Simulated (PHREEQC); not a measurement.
PHREEQC input (ion-association model, wateq4f.dat):

```
SOLUTION 1
  temp 20
  units mol/kgw
  pH 7 charge
  S(6) 0.097
  Cl 0.39
  Ca 0.14
  Na 0.11
END
```

Output (species under 1e-08 mol/kgw left out):

```
Initial solution 1.

-----------------------------Solution composition------------------------------

	Elements           Molality       Moles

	Ca                1.400e-01   1.400e-01
	Cl                3.900e-01   3.900e-01
	Na                1.100e-01   1.100e-01
	S(6)              9.700e-02   9.700e-02

----------------------------Description of solution----------------------------

                                       pH  =   0.995      Charge balance
                                       pe  =   4.000
                        Activity of water  =   0.986
                 Ionic strength (mol/kgw)  =   6.027e-01
                       Mass of water (kg)  =   1.000e+00
                 Total alkalinity (eq/kg)  =  -1.940e-01
                       Temperature (°C)  =  20.00
                  Electrical balance (eq)  =   3.801e-10
 Percent error, 100*(Cat-|An|)/(Cat+|An|)  =   0.00
                               Iterations  =   9
                                  Total H  = 1.112064e+02
                                  Total O  = 5.589422e+01

----------------------------Distribution of species----------------------------

                                               Log       Log       Log    mole V
   Species          Molality    Activity  Molality  Activity     Gamma  cm³/mol

   H+              1.331e-01   1.012e-01    -0.876    -0.995    -0.119      0.00
   H2O             5.551e+01   9.858e-01     1.744    -0.006     0.000     18.05
Ca            1.400e-01
   Ca+2            1.098e-01   2.811e-02    -0.959    -1.551    -0.592     (0)
   CaSO4           1.619e-02   1.860e-02    -1.791    -1.730     0.060     (0)
   CaHSO4+         1.400e-02   1.039e-02    -1.854    -1.983    -0.130     (0)
Cl            3.900e-01
   Cl-             3.900e-01   2.468e-01    -0.409    -0.608    -0.199     (0)
Na            1.100e-01
   Na+             1.081e-01   7.664e-02    -0.966    -1.116    -0.149     (0)
   NaSO4-          1.893e-03   1.294e-03    -2.723    -2.888    -0.165     (0)
S(6)          9.700e-02
   HSO4-           4.686e-02   3.074e-02    -1.329    -1.512    -0.183     (0)
   SO4-2           1.806e-02   3.478e-03    -1.743    -2.459    -0.715     (0)
   CaSO4           1.619e-02   1.860e-02    -1.791    -1.730     0.060     (0)
   CaHSO4+         1.400e-02   1.039e-02    -1.854    -1.983    -0.130     (0)
   NaSO4-          1.893e-03   1.294e-03    -2.723    -2.888    -0.165     (0)

------------------------------Saturation indices-------------------------------

  Phase               SI** log IAP   log K(293 K,   1 atm)

  Gypsum            0.56     -4.02   -4.58  CaSO4:2H2O
  H2(g)            -9.99    -13.12   -3.13  H2
  H2O(g)           -1.65     -0.01    1.64  H2O
  Halite           -3.29     -1.72    1.57  NaCl
  Mirabilite       -3.40     -4.75   -1.35  Na2SO4:10H2O
  O2(g)           -64.94    -67.80   -2.85  O2
  Portlandite     -22.76      0.43   23.19  Ca(OH)2
  Thenardite       -4.52     -4.69   -0.17  Na2SO4

**For a gas, SI = log10(fugacity). Fugacity = pressure * phi / 1 atm.
  For ideal gases, phi = 1.
```

This is a speciation only: nothing precipitates in the calculation. The solution is supersaturated, for example in Gypsum, so a real one may precipitate; this is no full list. Species that the database lacks are ignored. Rows of some solids may be left out of the saturation table. The pe isn't typed and stays at its default of 4, so the indices of metals, sulfur and redox gases mean little.
